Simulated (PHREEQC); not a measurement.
Dissolve 0.0021 mol MgCl2, 0.00015 mol FeCl2 and 7.4e-06 mol H4SiO4 per kg of water at 25 °C. Closed to the air; pH follows from the charge balance.

Model: ion-association model, phreeqc.dat, run in PHREEQC.

Question: Give the saturation index SI = log(IAP/K) of SiO2(a) (SiO2), Quartz (SiO2), before anything precipitates. Which could form?

Answer: SiO2(a) -2.42; Quartz -1.15. All of them are undersaturated. (pH 6.65.)
